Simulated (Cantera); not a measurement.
A Cantera script and its output.

```python
import numpy as np
import cantera as ct

gas = ct.Solution("gri30.yaml")
gas.TPX = 1675, 500000, {'CH4': 1, 'O2': 5.26, 'N2': 19.8}
reactor = ct.IdealGasReactor(gas, energy="on", clone=False)
net = ct.ReactorNet([reactor])
net.rtol, net.atol = 1e-08, 1e-16
show = ['CH4', 'O2', 'CH2CO', 'C2H', 'H2O2', 'C2H6']
times = np.geomspace(1e-06, 0.8, 16)

steps = ct.SolutionArray(gas, extra=["t"])
rows = []
print(f"{'t/s':>10s}{'T/K':>9s}{'P/Pa':>11s}" + "".join(f"{s:>11s}" for s in show))
for t in times:
    while net.time < t:
        t_next = net.step()
        steps.append(gas.state, t=t_next)
    rows.append([np.interp(t, steps.t, y) for y in (steps.T, steps.P, *steps(*show).X.T)])
    print(f"{t:10.3e}{rows[-1][0]:9.1f}{rows[-1][1]:11.4g}" + "".join(f"{x:11.3e}" for x in rows[-1][2:]))
rate = np.gradient(steps.T, steps.t)
print("integrator steps:", len(steps.t))
if steps.T.max() > steps.T[0] + 200:
    print(f"time of steepest temperature rise: {steps.t[rate.argmax()]:.4e} s")
gas.TPX = 1675, 500000, {'CH4': 1, 'O2': 5.26, 'N2': 19.8}
gas.equilibrate("UV")
print(f"equilibrium (UV): T = {gas.T:.1f} K  " + "  ".join(f"{s} {gas[s].X[0]:.3e}" for s in show))
```

Result:

```
       t/s      T/K       P/Pa        CH4         O2      CH2CO        C2H       H2O2       C2H6
 1.000e-06   1675.0      5e+05  3.837e-02  2.018e-01  3.487e-16  3.435e-22  8.418e-09  3.712e-10
 2.475e-06   1674.9      5e+05  3.836e-02  2.018e-01  4.240e-14  4.008e-20  2.676e-08  7.545e-09
 6.125e-06   1674.9      5e+05  3.833e-02  2.018e-01  5.388e-12  5.544e-18  7.161e-08  1.625e-07
 1.516e-05   1675.0      5e+05  3.818e-02  2.017e-01  1.295e-09  1.713e-15  1.858e-07  4.873e-06
 3.751e-05   1685.3  5.033e+05  3.595e-02  2.002e-01  1.570e-06  7.107e-12  1.483e-06  2.312e-04
 9.283e-05   2597.7  7.797e+05  6.314e-18  1.222e-01  9.052e-19  3.718e-22  5.948e-07  4.249e-33
 2.297e-04   2596.8  7.793e+05  1.040e-18  1.216e-01  1.111e-20  4.958e-24  5.969e-07  6.844e-35
 5.686e-04   2591.2  7.775e+05  9.812e-19  1.204e-01  1.024e-20  4.368e-24  5.873e-07  6.166e-35
 1.407e-03   2580.6  7.742e+05  8.774e-19  1.181e-01  8.753e-21  3.430e-24  5.697e-07  5.047e-35
 3.482e-03   2567.5    7.7e+05  7.609e-19  1.152e-01  7.154e-21  2.526e-24  5.482e-07  3.909e-35
 8.618e-03   2560.6  7.679e+05  7.054e-19  1.137e-01  6.422e-21  2.148e-24  5.372e-07  3.412e-35
 2.133e-02   2559.9  7.677e+05  7.003e-19  1.136e-01  6.356e-21  2.115e-24  5.361e-07  3.368e-35
 5.278e-02   2559.9  7.677e+05  7.003e-19  1.136e-01  6.356e-21  2.115e-24  5.361e-07  3.368e-35
 1.306e-01   2559.9  7.677e+05  7.003e-19  1.136e-01  6.356e-21  2.115e-24  5.361e-07  3.368e-35
 3.233e-01   2559.9  7.677e+05  7.003e-19  1.136e-01  6.356e-21  2.115e-24  5.361e-07  3.368e-35
 8.000e-01   2559.9  7.677e+05  7.003e-19  1.136e-01  6.356e-21  2.115e-24  5.361e-07  3.368e-35
integrator steps: 1667
time of steepest temperature rise: 5.6690e-05 s
equilibrium (UV): T = 2559.9 K  CH4 1.040e-18  O2 1.136e-01  CH2CO 8.891e-21  C2H 2.327e-24  H2O2 5.361e-07  C2H6 6.328e-35
```

Model: GRI-Mech 3.0 (53 species, 325 reactions), integrated in Cantera.
